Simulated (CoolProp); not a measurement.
The fluid at 254.56 K and 0.00521 MPa (gas) is heated at constant pressure to 433.2 K. The same conditions are run with several fluids, on thermodynamics alone (safety and materials aside).

The numbers come from the reference Helmholtz-energy equation of state of each fluid (R245fa: Akasaka 2015; trans-2-butene: Lemmon 2005; isobutane: Bücker 2006; isobutene: Lemmon 2005; isopentane: Lemmon 2006) in CoolProp.

Rank R245fa, trans-2-butene, isobutane, isobutene, isopentane by heat (kJ/kg), highest first.

isobutane (336), isopentane (332), isobutene (315), trans-2-butene (309), R245fa (168)

```
fluid           final density (kg/m³)
--------------  ---------------------
R245fa                          0.194
trans-2-butene                 0.0812
isobutane                      0.0841
isobutene                      0.0812
isopentane                      0.104
```
